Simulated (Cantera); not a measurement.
Feed: 1 mol CHF3, 0.04 mol Si, at 998 K and 11.0 mbar.

Cantera equilibrium calculation (NASA polynomials, part measured and part estimated; ideal gas, pure solids and liquids). Candidate condensed phases: C, C6H6, C7H8, C8H18, Si, SiC; 113 gas species. Gases not in the tables: C2F6 and larger saturated fluorocarbons. Kinetics and transport are ignored.

Base state: HF 0.667, CF4 0.307, SiF4 0.0267 (mole fractions); condensed: C(graphite).

Question: What changes in the equilibrium state with this change: CHF3 replaced by C2F6?

Answer: 
| species | before | after |
|---|---|---|
| CF4 | 0.307 | 0.973 |
| SiF4 | 0.0267 | 0.0267 |
| HF | 0.667 | 0 |
| C(graphite), mol | 0.540 | 0.540 |
The feed counts by its element totals alone.
